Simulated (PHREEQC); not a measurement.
PHREEQC input (ion-association model, phreeqc.dat):

```
SOLUTION 1
  temp 20
  units mmol/kgw
  pH 7 charge
  F 5.258
  N(-3) 0.069
  Si 0.83
END
```

Output:

```
Initial solution 1.

-----------------------------Solution composition------------------------------

	Elements           Molality       Moles

	F                 5.258e-03   5.258e-03
	N(-3)             6.900e-05   6.900e-05
	Si                8.300e-04   8.300e-04

----------------------------Description of solution----------------------------

                                       pH  =   2.799      Charge balance
                                       pe  =   4.000
    Specific Conductance (µS/cm,  20°C)  = 537
                        Density (g/cm³)  =   0.99830
                               Volume (L)  =   1.00186
                        Activity of water  =   1.000
                 Ionic strength (mol/kgw)  =   2.254e-03
                       Mass of water (kg)  =   1.000e+00
                 Total alkalinity (eq/kg)  =  -5.189e-03
                       Temperature (°C)  =  20.00
                  Electrical balance (eq)  =   2.637e-14
 Percent error, 100*(Cat-|An|)/(Cat+|An|)  =   0.00
                               Iterations  =  17
                                  Total H  = 1.110171e+02
                                  Total O  = 5.550747e+01

----------------------------Distribution of species----------------------------

                                               Log       Log       Log    mole V
   Species          Molality    Activity  Molality  Activity     Gamma  cm³/mol

   H+              1.669e-03   1.590e-03    -2.778    -2.799    -0.021      0.00
   OH-             4.537e-12   4.305e-12   -11.343   -11.366    -0.023     -4.31
   H2O             5.551e+01   9.999e-01     1.744    -0.000     0.000     18.05
F             5.258e-03
   HF              1.451e-03   1.451e-03    -2.838    -2.838     0.000     12.26
   F-              7.012e-04   6.654e-04    -3.154    -3.177    -0.023     -1.37
   SiF6-2          5.164e-04   4.206e-04    -3.287    -3.376    -0.089     42.28
   HF2-            3.743e-06   3.553e-06    -5.427    -5.449    -0.023     21.82
H(0)          3.763e-17
   H2              1.881e-17   1.882e-17   -16.726   -16.725     0.000     28.61
N(-3)         6.900e-05
   NH4+            6.900e-05   6.542e-05    -4.161    -4.184    -0.023     17.81
   NH3             1.636e-11   1.637e-11   -10.786   -10.786     0.000     24.19
O(0)          0.000e+00
   O2              0.000e+00   0.000e+00   -60.571   -60.571     0.000     29.98
Si            8.300e-04
   SiF6-2          5.164e-04   4.206e-04    -3.287    -3.376    -0.089     42.28
   H4SiO4          3.136e-04   3.137e-04    -3.504    -3.503     0.000     52.53
   H3SiO4-         2.561e-11   2.431e-11   -10.592   -10.614    -0.023     27.85
   H2SiO4-2        9.120e-22   7.437e-22   -21.040   -21.129    -0.089     (0)

------------------------------Saturation indices-------------------------------

  Phase               SI** log IAP   log K(293 K,   1 atm)

  Chalcedony        0.11     -3.50   -3.61  SiO2
  H2(g)           -13.64    -16.73   -3.09  H2
  H2O(g)           -1.63     -0.00    1.63  H2O
  NH3(g)          -12.69    -10.79    1.90  NH3
  O2(g)           -57.72    -60.57   -2.85  O2
  Quartz            0.55     -3.50   -4.06  SiO2
  SiO2(a)          -0.75     -3.50   -2.75  SiO2

**For a gas, SI = log10(fugacity). Fugacity = pressure * phi / 1 atm.
  For ideal gases, phi = 1.
```

This is a speciation only: nothing precipitates in the calculation. Examples of supersaturated solids here: Quartz (slow to form), Chalcedony (slow to form). Others may be too. SiF6-2 is the database's only silicon fluoride. Rows of some solids may be left out of the saturation table. The pe isn't typed and stays at its default of 4, so the indices of metals, sulfur and redox gases mean little. The printed conductance leaves out ions that have no diffusion coefficient in the database.
